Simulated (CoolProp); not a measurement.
A single-stage vapour-compression cycle with the fluid: evaporating at 300.15 K (dew point), condensing at 347.15 K (bubble point), superheat 0 K, subcooling 2 K, compressor efficiency 0.6, no pressure losses. The same conditions are run with several fluids, on thermodynamics alone (safety and materials aside).

Computed with CoolProp (reference Helmholtz-energy equation of state of each fluid (1,2-dichloroethane: Thol 2015; tetrahydrofuran: Fiedler 2023; chloromethane (R40): Thol 2014; R123: Younglove 1994; R1234yf: Lemmon 2022; R22: Kamei 1995)).

```json
[
 {"fluid": "1,2-dichloroethane", "cooling COP": "3.45", "pressure ratio": "6.45", "discharge temperature (K)": "398.7", "refrigerating effect (kJ/kg)": "294", "volumetric capacity (kJ/m³)": "135"},
 {"fluid": "tetrahydrofuran", "cooling COP": "?", "pressure ratio": "5.54", "discharge temperature (K)": "386.8", "refrigerating effect (kJ/kg)": "362", "volumetric capacity (kJ/m³)": "249"},
 {"fluid": "chloromethane (R40)", "cooling COP": "3.16", "pressure ratio": "3.17", "discharge temperature (K)": "411.8", "refrigerating effect (kJ/kg)": "294", "volumetric capacity (kJ/m³)": "?"},
 {"fluid": "R123", "cooling COP": "3.17", "pressure ratio": "4.26", "discharge temperature (K)": "361.0", "refrigerating effect (kJ/kg)": "123", "volumetric capacity (kJ/m³)": "775"},
 {"fluid": "R1234yf", "cooling COP": "2.36", "pressure ratio": "?", "discharge temperature (K)": "354.7", "refrigerating effect (kJ/kg)": "74.6", "volumetric capacity (kJ/m³)": "2990"},
 {"fluid": "R22", "cooling COP": "2.68", "pressure ratio": "2.95", "discharge temperature (K)": "381.4", "refrigerating effect (kJ/kg)": "?", "volumetric capacity (kJ/m³)": "5490"}
]
```

**Question.** Complete the blanks.

**Answer.** 
- tetrahydrofuran, cooling COP: 3.42
- chloromethane (R40), volumetric capacity (kJ/m³): 4100
- R1234yf, pressure ratio: 3.08
- R22, refrigerating effect (kJ/kg): 117
